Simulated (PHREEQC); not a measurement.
Part of a PHREEQC output (ion-association model, phreeqc.dat) (species under 1e-09 mol/kgw left out):

```
Initial solution 1.

-----------------------------Solution composition------------------------------

	Elements           Molality       Moles

	Mn(2)             1.900e-04   1.900e-04
	S(6)              1.119e-02   1.119e-02

----------------------------Description of solution----------------------------

                                       pH  =   1.863      Charge balance
                                       pe  =   4.000
    Specific Conductance (µS/cm,  45°C)  = 8697
                        Density (g/cm³)  =   0.99097
                               Volume (L)  =   1.01023
                        Activity of water  =   1.000
                 Ionic strength (mol/kgw)  =   2.056e-02
                       Mass of water (kg)  =   1.000e+00
                 Total alkalinity (eq/kg)  =  -2.200e-02
                       Temperature (°C)  =  45.00
                  Electrical balance (eq)  =  -9.560e-11
 Percent error, 100*(Cat-|An|)/(Cat+|An|)  =  -0.00
                               Iterations  =   9
                                  Total H  = 1.110344e+02
                                  Total O  = 5.555098e+01

----------------------------Distribution of species----------------------------

                                               Log       Log       Log    mole V
   Species          Molality    Activity  Molality  Activity     Gamma  cm³/mol

   H+              1.551e-02   1.372e-02    -1.810    -1.863    -0.053      0.00
   H2O             5.551e+01   9.995e-01     1.744    -0.000     0.000     18.19
Mn(2)         1.900e-04
   Mn+2            1.370e-04   7.953e-05    -3.863    -4.099    -0.236    -19.33
   MnSO4           5.302e-05   5.328e-05    -4.276    -4.273     0.002     15.67
S(6)          1.119e-02
   HSO4-           6.494e-03   5.616e-03    -2.187    -2.251    -0.063     41.28
   SO4-2           4.643e-03   2.635e-03    -2.333    -2.579    -0.246     16.47
   MnSO4           5.302e-05   5.328e-05    -4.276    -4.273     0.002     15.67

------------------------------Saturation indices-------------------------------

  Phase               SI** log IAP   log K(318 K,   1 atm)

  H2(g)           -11.82    -14.96   -3.13  H2
  H2O(g)           -1.03     -0.00    1.03  H2O
  Hausmannite     -45.79     10.60   56.39  Mn3O4
  Manganite       -19.85      5.49   25.34  MnOOH
  O2(g)           -53.41    -56.42   -3.01  O2
  Pyrochroite     -15.57     -0.37   15.20  Mn(OH)2
  Pyrolusite      -27.03     11.35   38.38  MnO2:H2O

**For a gas, SI = log10(fugacity). Fugacity = pressure * phi / 1 atm.
  For ideal gases, phi = 1.
```

### Question
What share of the S does its main species hold, and what mean charge does dissolved S carry?

### Answer
HSO4- holds 58 % of the S; over all its species the charge per S is -1.41.

This is a speciation only: nothing precipitates in the calculation. Complexes and solids missing from the database can't appear. Constants without temperature data keep their 25 °C values here. Rows of some solids may be left out of the saturation table. The pe isn't typed and stays at its default of 4, so the indices of metals, sulfur and redox gases mean little. Solids whose constants lack an enthalpy keep their 25 °C log K in the table.
